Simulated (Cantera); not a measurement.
## Thermal oxidation and active oxidation of silicon: Si + O₂ + H₂

Input: 1 mol Si, a varied amount of O₂, 16 mol H₂, at 7.50 Torr.

Method: chemical equilibrium by Gibbs-energy minimisation in Cantera with the NASA 1993 tables (ideal gas, pure condensed phases). Candidate condensed phases: H₂O, Si, SiO₂; 18 gas species. Mutual solubility and eutectic melting of coexisting phases are not modelled. The tables hold silica as quartz up to 1696 K and as liquid above; real silica turns to tridymite and cristobalite and melts near 1996 K. The numbers say what is thermodynamically allowed, not how fast it happens.

Stable condensed phases:

```
T in K \ n(O₂) in mol
         0.23 0.29 0.35 0.43 0.53 0.66 0.81 0.99  1.2  1.5
   2025     A    A    A    A    B    B    B    B    B    B
   1975     A    A    A    A    B    B    B    B    C    C
   1925     A    A    A    A    B    B    C    C    C    C
   1875     A    A    A    A    B    C    C    C    C    C
   1825     A    A    A    A    B    C    C    C    C    C
   1775     A    A    A    A    C    C    C    C    C    C
   1725     A    A    A    A    C    C    C    C    C    C
   1675     A    A    A    A    C    C    C    C    C    C
   1625     A    A    A    A    C    C    C    C    C    C
   1575     A    A    A    A    C    C    C    C    C    C
   1525     A    A    A    A    C    C    C    C    C    C
   1475     A    D    D    D    D    D    C    C    C    C
```

A: Si; B: gas only; C: SiO₂; D: Si + SiO₂.
